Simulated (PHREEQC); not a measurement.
# Acid mine or pickling water: speciation

Synthetic water in mmol/kgw, 5 °C, pH 3.34: Na 66; K 3.37; Ca 3.21; Mg 3.21; Cl 11.5; S(6) 36.2; Li 0.0318; B 0.0181; Ba 0.02.

Cl is adjusted to close the charge balance.
Valence states are taken as typed.

The numbers come from PHREEQC with the Pitzer model, pitzer.dat.

Each row changes one thing in this solution. This is a speciation only: nothing precipitates in the calculation.

```
case                                              HSO4- (mol/kgw)  B(OH)4- (mol/kgw)  SI of Gypsum (CaSO4:2H2O)  SI of Mirabilite (Na2SO4:10H2O)
------------------------------------------------  ---------------  -----------------  -------------------------  -------------------------------
as made                                                  0.000361           3.14e-11                      -0.49                            -2.33
Ca from 3.21 to 9.63 mmol/kgw                            0.000323           3.25e-11                          …                                …
temperature from 5 to 20 °C at the same typed pH         0.000530           3.16e-11                      -0.54                            -3.13
all concentrations times 4 at the same typed pH                 …                  …                          …                            -1.01
```

Question: What belongs in the gaps?

Answer: 
- Ca from 3.21 to 9.63 mmol/kgw, SI of Gypsum (CaSO4:2H2O): -0.04
- Ca from 3.21 to 9.63 mmol/kgw, SI of Mirabilite (Na2SO4:10H2O): -2.38
- all concentrations times 4 at the same typed pH, HSO4- (mol/kgw): 0.000796
- all concentrations times 4 at the same typed pH, B(OH)4- (mol/kgw): 1.58e-10
- all concentrations times 4 at the same typed pH, SI of Gypsum (CaSO4:2H2O): +0.15

Some of these states are supersaturated (in Barite, Gypsum, for instance). Away from 25 °C the constants follow the database's enthalpies or fits; those with neither stay at their 25 °C values.
